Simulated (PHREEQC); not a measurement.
PHREEQC input (ion-association model, wateq4f.dat):

```
SOLUTION 1
  temp 87
  units mg/kgw
  pH 3.51
  pe 9.3
  Na 154
  K 3.99
  Ca 159
  Mg 31.2
  Cl 85.9
  S(6) 776 as SO4
  Mn(2) 1.85
  Zn 14.3
  Cu(2) 1.06
  Li 2.69
  Al 0.487
END
```

Output (species under 1e-12 mol/kgw left out):

```
Initial solution 1.

-----------------------------Solution composition------------------------------

	Elements           Molality       Moles

	Al                1.805e-05   1.805e-05
	Ca                3.967e-03   3.967e-03
	Cl                2.423e-03   2.423e-03
	Cu(2)             1.668e-05   1.668e-05
	K                 1.020e-04   1.020e-04
	Li                3.877e-04   3.877e-04
	Mg                1.283e-03   1.283e-03
	Mn(2)             3.367e-05   3.367e-05
	Na                6.699e-03   6.699e-03
	S(6)              8.078e-03   8.078e-03
	Zn                2.188e-04   2.188e-04

----------------------------Description of solution----------------------------

                                       pH  =   3.510
                                       pe  =   9.300
                        Activity of water  =   1.000
                 Ionic strength (mol/kgw)  =   2.272e-02
                       Mass of water (kg)  =   1.000e+00
                 Total alkalinity (eq/kg)  =  -8.562e-04
                       Temperature (°C)  =  87.00
                  Electrical balance (eq)  =   5.588e-04
 Percent error, 100*(Cat-|An|)/(Cat+|An|)  =   2.00
                               Iterations  =   7
                                  Total H  = 1.110133e+02
                                  Total O  = 5.553853e+01

----------------------------Distribution of species----------------------------

                                               Log       Log       Log    mole V
   Species          Molality    Activity  Molality  Activity     Gamma  cm³/mol

   H+              3.548e-04   3.090e-04    -3.450    -3.510    -0.060      0.00
   OH-             1.262e-09   1.064e-09    -8.899    -8.973    -0.074     (0)
   H2O             5.551e+01   9.996e-01     1.744    -0.000     0.000     18.63
Al            1.805e-05
   AlSO4+          1.232e-05   1.046e-05    -4.909    -4.981    -0.071     (0)
   Al+3            2.107e-06   6.084e-07    -5.676    -6.216    -0.539     (0)
   Al(SO4)2-       1.381e-06   1.173e-06    -5.860    -5.931    -0.071     (0)
   AlOH+2          1.318e-06   7.007e-07    -5.880    -6.154    -0.274     (0)
   Al(OH)2+        9.145e-07   7.809e-07    -6.039    -6.107    -0.069     (0)
   Al(OH)3         7.391e-09   7.430e-09    -8.131    -8.129     0.002     (0)
   AlHSO4+2        1.436e-09   7.389e-10    -8.843    -9.131    -0.288     (0)
   Al(OH)4-        2.876e-10   2.441e-10    -9.541    -9.612    -0.071     (0)
Ca            3.967e-03
   Ca+2            2.683e-03   1.424e-03    -2.571    -2.846    -0.275     (0)
   CaSO4           1.276e-03   1.282e-03    -2.894    -2.892     0.002     (0)
   CaHSO4+         8.513e-06   7.210e-06    -5.070    -5.142    -0.072     (0)
Cl            2.423e-03
   Cl-             2.418e-03   2.039e-03    -2.617    -2.691    -0.074     (0)
   ZnCl+           4.687e-06   3.964e-06    -5.329    -5.402    -0.073     (0)
   CuCl+           4.872e-07   4.121e-07    -6.312    -6.385    -0.073     (0)
   MnCl+           1.033e-07   8.801e-08    -6.986    -7.055    -0.070     (0)
   ZnCl2           1.035e-08   1.041e-08    -7.985    -7.983     0.002     (0)
   CuCl2           7.821e-10   7.862e-10    -9.107    -9.104     0.002     (0)
   MnCl2           7.793e-11   7.834e-11   -10.108   -10.106     0.002     (0)
   ZnCl3-          3.830e-11   3.240e-11   -10.417   -10.489    -0.073     (0)
   ZnOHCl          1.632e-11   1.641e-11   -10.787   -10.785     0.002     (0)
Cu(2)         1.668e-05
   Cu+2            1.127e-05   6.083e-06    -4.948    -5.216    -0.268     (0)
   CuSO4           4.921e-06   4.947e-06    -5.308    -5.306     0.002     (0)
   CuCl+           4.872e-07   4.121e-07    -6.312    -6.385    -0.073     (0)
   CuCl2           7.821e-10   7.862e-10    -9.107    -9.104     0.002     (0)
   CuOH+           2.326e-10   1.968e-10    -9.633    -9.706    -0.073     (0)
   Cu2(OH)2+2      5.377e-12   2.767e-12   -11.269   -11.558    -0.288     (0)
   Cu(OH)2         1.323e-12   1.330e-12   -11.879   -11.876     0.002     (0)
K             1.020e-04
   K+              9.741e-05   8.217e-05    -4.011    -4.085    -0.074     (0)
   KSO4-           4.627e-06   3.951e-06    -5.335    -5.403    -0.069     (0)
Li            3.877e-04
   Li+             3.830e-04   3.282e-04    -3.417    -3.484    -0.067     (0)
   LiSO4-          4.701e-06   4.004e-06    -5.328    -5.398    -0.070     (0)
Mg            1.283e-03
   MgSO4           7.293e-04   7.332e-04    -3.137    -3.135     0.002     (0)
   Mg+2            5.540e-04   2.984e-04    -3.257    -3.525    -0.269     (0)
   MgOH+           4.199e-10   3.610e-10    -9.377    -9.442    -0.066     (0)
Mn(2)         3.367e-05
   Mn+2            1.963e-05   1.059e-05    -4.707    -4.975    -0.268     (0)
   MnSO4           1.394e-05   1.401e-05    -4.856    -4.853     0.002     (0)
   MnCl+           1.033e-07   8.801e-08    -6.986    -7.055    -0.070     (0)
   MnCl2           7.793e-11   7.834e-11   -10.108   -10.106     0.002     (0)
   MnOH+           6.786e-11   5.780e-11   -10.168   -10.238    -0.070     (0)
Na            6.699e-03
   Na+             6.572e-03   5.581e-03    -2.182    -2.253    -0.071     (0)
   NaSO4-          1.267e-04   1.082e-04    -3.897    -3.966    -0.069     (0)
S(6)          8.078e-03
   SO4-2           5.321e-03   2.794e-03    -2.274    -2.554    -0.280     (0)
   CaSO4           1.276e-03   1.282e-03    -2.894    -2.892     0.002     (0)
   MgSO4           7.293e-04   7.332e-04    -3.137    -3.135     0.002     (0)
   HSO4-           4.961e-04   4.211e-04    -3.304    -3.376    -0.071     (0)
   NaSO4-          1.267e-04   1.082e-04    -3.897    -3.966    -0.069     (0)
   ZnSO4           7.267e-05   7.305e-05    -4.139    -4.136     0.002     (0)
   MnSO4           1.394e-05   1.401e-05    -4.856    -4.853     0.002     (0)
   AlSO4+          1.232e-05   1.046e-05    -4.909    -4.981    -0.071     (0)
   CaHSO4+         8.513e-06   7.210e-06    -5.070    -5.142    -0.072     (0)
   CuSO4           4.921e-06   4.947e-06    -5.308    -5.306     0.002     (0)
   LiSO4-          4.701e-06   4.004e-06    -5.328    -5.398    -0.070     (0)
   KSO4-           4.627e-06   3.951e-06    -5.335    -5.403    -0.069     (0)
   Zn(SO4)2-2      2.172e-06   1.118e-06    -5.663    -5.952    -0.288     (0)
   Al(SO4)2-       1.381e-06   1.173e-06    -5.860    -5.931    -0.071     (0)
   AlHSO4+2        1.436e-09   7.389e-10    -8.843    -9.131    -0.288     (0)
Zn            2.188e-04
   Zn+2            1.392e-04   7.512e-05    -3.856    -4.124    -0.268     (0)
   ZnSO4           7.267e-05   7.305e-05    -4.139    -4.136     0.002     (0)
   ZnCl+           4.687e-06   3.964e-06    -5.329    -5.402    -0.073     (0)
   Zn(SO4)2-2      2.172e-06   1.118e-06    -5.663    -5.952    -0.288     (0)
   ZnOH+           1.544e-08   1.307e-08    -7.811    -7.884    -0.072     (0)
   ZnCl2           1.035e-08   1.041e-08    -7.985    -7.983     0.002     (0)
   ZnCl3-          3.830e-11   3.240e-11   -10.417   -10.489    -0.073     (0)
   ZnOHCl          1.632e-11   1.641e-11   -10.787   -10.785     0.002     (0)

------------------------------Saturation indices-------------------------------

  Phase               SI** log IAP   log K(360 K,   1 atm)

  Al(OH)3(a)       -3.14      4.31    7.46  Al(OH)3
  AlumK           -11.15    -15.41   -4.26  KAl(SO4)2:12H2O
  Alunite           0.96     -6.78   -7.74  KAl3(SO4)2(OH)6
  Antlerite       -12.45     -4.16    8.29  Cu3(OH)4SO4
  Atacamite        -7.57     -2.59    4.98  Cu2(OH)3Cl
  Basaluminite    -15.02      7.68   22.70  Al4(OH)10SO4
  Bianchite        -4.89     -6.68   -1.79  ZnSO4:6H2O
  Birnessite      -15.94     27.66   43.60  MnO2
  Boehmite         -0.71      4.31    5.03  AlOOH
  Brochantite     -17.70     -2.36   15.34  Cu4(OH)6SO4
  Brucite          -9.93      3.49   13.42  Mg(OH)2
  Chalcanthite     -5.31     -7.77   -2.46  CuSO4:5H2O
  Cu(OH)2          -4.91      1.80    6.72  Cu(OH)2
  CuOCuSO4        -13.01     -5.97    7.04  CuO:CuSO4
  CuSO4            -8.49     -7.77    0.72  CuSO4
  Diaspore          0.55      4.31    3.76  AlOOH
  Epsomite         -4.30     -6.08   -1.78  MgSO4:7H2O
  Gibbsite         -0.92      4.31    5.23  Al(OH)3
  Goslarite        -5.14     -6.68   -1.54  ZnSO4:7H2O
  Gypsum           -0.62     -5.40   -4.78  CaSO4:2H2O
  H2(g)           -25.62    -28.99   -3.37  H2
  H2O(g)           -0.18     -0.00    0.18  H2O
  Halite           -6.64     -4.94    1.70  NaCl
  Hausmannite     -16.58     31.75   48.33  Mn3O4
  Jurbanite        -2.03     -5.26   -3.23  AlOHSO4
  Langite         -14.15     -2.36   11.79  Cu4(OH)6SO4:H2O
  Manganite       -10.49     14.85   25.34  MnOOH
  Melanothallite  -12.77    -10.60    2.18  CuCl2
  Mirabilite       -8.34     -7.06    1.28  Na2SO4:10H2O
  MnCl2:4H2O      -15.26    -10.36    4.90  MnCl2:4H2O
  MnSO4            -8.24     -7.53    0.72  MnSO4
  Nsutite         -14.90     27.66   42.56  MnO2
  O2(g)           -14.72    -17.83   -3.11  O2
  Portlandite     -14.72      4.17   18.89  Ca(OH)2
  Pyrochroite     -13.16      2.04   15.20  Mn(OH)2
  Pyrolusite       -5.50     27.66   33.16  MnO2
  Tenorite         -3.89      1.80    5.70  CuO
  Thenardite       -6.81     -7.06   -0.25  Na2SO4
  Zincite(c)       -5.49      2.90    8.38  ZnO
  Zincosite        -7.27     -6.68    0.59  ZnSO4
  Zn(OH)2-a        -9.55      2.90   12.45  Zn(OH)2
  Zn(OH)2-b        -8.85      2.90   11.75  Zn(OH)2
  Zn(OH)2-c        -9.30      2.90   12.20  Zn(OH)2
  Zn(OH)2-e        -8.60      2.90   11.50  Zn(OH)2
  Zn(OH)2-g        -8.81      2.90   11.71  Zn(OH)2
  Zn2(OH)2SO4     -11.28     -3.78    7.50  Zn2(OH)2SO4
  Zn2(OH)3Cl      -15.61     -0.41   15.20  Zn2(OH)3Cl
  Zn3O(SO4)2      -21.66    -10.46   11.20  ZnO:2ZnSO4
  Zn4(OH)6SO4     -26.39      2.01   28.40  Zn4(OH)6SO4
  Zn5(OH)8Cl2     -36.42      2.08   38.50  Zn5(OH)8Cl2
  ZnCl2           -14.33     -9.51    4.82  ZnCl2
  ZnMetal         -43.84    -22.72   21.12  Zn
  ZnO(a)           -8.41      2.90   11.31  ZnO
  ZnSO4:H2O        -4.77     -6.68   -1.91  ZnSO4:H2O

**For a gas, SI = log10(fugacity). Fugacity = pressure * phi / 1 atm.
  For ideal gases, phi = 1.
```

Precipitation was switched off in this run. Complexes and solids missing from the database can't appear. Away from 25 °C the constants follow the database's enthalpies or fits; those with neither stay at their 25 °C values. Rows of some solids may be left out of the saturation table. Solids whose constants lack an enthalpy keep their 25 °C log K in the table.
